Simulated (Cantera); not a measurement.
Input: 1 mol c-C4F8, 0.033 mol F2, equilibrated at 1623.15 K and 1.33 mbar.

Cantera equilibrium calculation (NASA polynomials, part measured and part estimated; ideal gas, pure solids and liquids). Candidate condensed phases: C; 13 gas species. The feed counts by its element totals alone. Gases not in the tables: C2F6 and larger saturated fluorocarbons. Rates play no part.

Base state: CF4 0.991, CF2 0.00636, F 0.00194, CF3 0.000647 (mole fractions); condensed: C(graphite).

Problem. What changes in the equilibrium state with this change: temperature from 1623.15 K to 2798.15 K?

Solution. 
| species | before | after |
|---|---|---|
| F | 0.00194 | 0.886 |
| CF | 8.86e-7 | 0.0652 |
| C3 | <1e-9 | 0.0232 |
| CF4 | 0.991 | 3.15e-7 |
| CF2 | 0.00636 | 0.0183 |
| C | <1e-9 | 0.00484 |
| C2 | <1e-9 | 0.00226 |
| C5 | <1e-9 | 0.000220 |
| C4 | <1e-9 | 4.23e-5 |
| C(graphite), mol | 1.98 | 2.66 |

Problem. What changes in the equilibrium state with this change: temperature from 1623.15 K to 3425 K?

Solution. 
```tsv
species	before	after
F	0.00194	0.725
C	<1e-9	0.186
C3	<1e-9	0.0352
CF4	0.991	<1e-9
C2	<1e-9	0.0272
CF	8.86e-7	0.0257
CF3	0.000647	2.27e-9
C4	<1e-9	4.96e-5
C5	<1e-9	4.04e-5
CF2	0.00636	9.58e-5
C(graphite), mol	1.98	0
```

Problem. What changes in the equilibrium state with this change: temperature from 1623.15 K to 2248 K?

Solution. 
```
species            before    after
----------------  -------  -------
F                 0.00194    0.584
CF2               0.00636    0.365
CF4                 0.991   0.0375
CF                8.86e-7  0.00800
C2F2              2.75e-9  1.20e-5
C(graphite), mol     1.98     1.75
```
